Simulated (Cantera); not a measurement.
Cantera with NASA thermochemical tables; ideal gases at 1 bar, condensed phases pure. Values are per mole of reaction as written; species without (g) are pure solids or liquids, kept so even where they would boil at 1 bar.

### Question
Between 1250 and 1750 K, where is each reaction favourable under standard conditions?
- 3 NO2(g) + 3 CrO3(g) → 3 CrN + 5 O3(g)

### Answer
- 3 NO2(g) + 3 CrO3(g) → 3 CrN + 5 O3(g): ΔG° is 1356 kJ at 1250 K and 1423 kJ at 1750 K; it stays positive (K < 1). ΔH° is 1203 kJ and ΔS° -126 J/K at 1750 K.
